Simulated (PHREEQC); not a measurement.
Brine

Make-up at 15 °C: 0.65 mol/kgw MgCl2 and 0.12 mol/kgw KCl. It is in equilibrium with CO2 at log p = -3.4 (atm). Otherwise closed; pH follows from the charge balance.

Computed with PHREEQC (Pitzer model, pitzer.dat).

Problem. Give the saturation index SI = log(IAP/K) of Bischofite (MgCl2:6H2O), Sylvite (KCl), Magnesite (MgCO3), before anything precipitates. Which could form?

Solution. Bischofite -5.58; Sylvite -1.95; Magnesite -3.69. All of them are undersaturated. (pH 5.34.)

In brines, pH and single-ion activities rest on the MacInnes convention.

A positive SI says that a solid can form, not how fast.
